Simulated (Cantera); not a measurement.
Premixed flame

A freely propagating, adiabatic, planar premixed flame of 6.54 % C2H4, 19.6 % O2, 73.9 % N2, unburnt at 650 K and 203 Torr; mixture-averaged transport, grid criteria slope 0.08 and curve 0.16, no radiation.

Model: GRI-Mech 3.0 (53 species, 325 reactions), integrated in Cantera. GRI-Mech 3.0 was tuned for natural gas; its chemistry of ethylene as a main component is partial and can be far from experiment. Burning velocities carry a grid error of a few per cent, more on coarse grids.

| z (mm) | T (K) | u (m/s) | x C2H4 | x O2 | x CO2 | x OH | x C2H6 | x CH2 |
|---|---|---|---|---|---|---|---|---|
| -2.47 | 650 | 3.42 | 0.0653 | 0.196 | <1e-8 | <1e-8 | <1e-8 | <1e-8 |
| -1.64 | 650 | 3.43 | 0.0653 | 0.196 | 7.24e-8 | 1.10e-8 | 1.87e-8 | <1e-8 |
| -1.23 | 651 | 3.43 | 0.0652 | 0.196 | 6.16e-7 | 1.62e-7 | 1.67e-7 | <1e-8 |
| -0.822 | 658 | 3.48 | 0.0649 | 0.195 | 1.26e-5 | 5.62e-6 | 3.62e-6 | <1e-8 |
| -0.411 | 871 | 4.68 | 0.0560 | 0.176 | 0.00114 | 0.000359 | 0.000195 | 3.41e-6 |
| -0.206 | 1268 | 6.95 | 0.0347 | 0.138 | 0.00535 | 0.00139 | 0.000174 | 2.87e-5 |
| 0 | 1677 | 9.39 | 0.0101 | 0.0929 | 0.0134 | 0.00361 | 2.31e-5 | 9.89e-5 |
| 0.206 | 1903 | 10.8 | 0.00103 | 0.0619 | 0.0237 | 0.00723 | 4.54e-7 | 7.53e-5 |
| 0.411 | 1965 | 11.1 | 4.28e-5 | 0.0470 | 0.0339 | 0.0100 | <1e-8 | 1.05e-5 |
| 0.822 | 1991 | 11.2 | 4.15e-8 | 0.0371 | 0.0494 | 0.0118 | <1e-8 | 4.37e-8 |
| 1.64 | 2019 | 11.3 | <1e-8 | 0.0324 | 0.0628 | 0.0125 | <1e-8 | <1e-8 |
| 3.29 | 2051 | 11.5 | <1e-8 | 0.0305 | 0.0681 | 0.0128 | <1e-8 | <1e-8 |
| 6.58 | 2098 | 11.7 | <1e-8 | 0.0293 | 0.0699 | 0.0129 | <1e-8 | <1e-8 |
x: mole fraction of selected species; z is measured from the peak of heat release.

```json
{
 "laminar_burning_velocity": "342 cm/s",
 "thermal_thickness": "0.822 mm",
 "peak x(OH)": "0.0129",
 "peak x(C2H6)": "0.000236",
 "peak x(CH2)": "0.000111",
 "grid_points": "187"
}
```
